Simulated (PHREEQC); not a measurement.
Dissolve 2 mmol/kgw Cu(NO3)2, 120 mmol/kgw H2SO4 and 0.27 mmol/kgw FeCl3 at 18 °C. Closed to the air; pH follows from the charge balance.

Equilibrium calculation in PHREEQC: ion-association model, phreeqc.dat.

Give the saturation index SI = log(IAP/K) of Goethite (FeOOH), Hematite (Fe2O3), before anything precipitates. Which could form?

Goethite -2.28; Hematite -2.59. All of them are undersaturated. (pH 0.93.)
